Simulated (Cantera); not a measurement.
Input: 1 mol SiF4, 5.2 mol NO, 97 mol H2.

Method: chemical equilibrium by Gibbs-energy minimisation in Cantera with the NASA 1993 tables (ideal gas, pure condensed phases). Candidate condensed phases: H2O, Si, SiO2, Si2N2O, Si3N4; 58 gas species. The tables' values for SiF2, SiF3 are old estimates. The tables hold silica as quartz up to 1696 K and as liquid above; real silica turns to tridymite and cristobalite and melts near 1996 K. Equilibrium is a limit: real reactors are often held back by kinetics, nucleation or transport.

Question: What condenses at these points (T in K, P in Pa): (1500, 33000); (1100, 5); (1150, 410); (1700, 11000); (1700, 15)?

Answer: 
```
T (K)  P in Pa  condensed phases  Si condensed (%)
-----  -------  ----------------  ----------------
1500     33000              SiO2              99.5
1100         5              SiO2             100.0
1150       410              SiO2              99.9
1700     11000              SiO2              99.2
1700        15          gas only               0.0
```
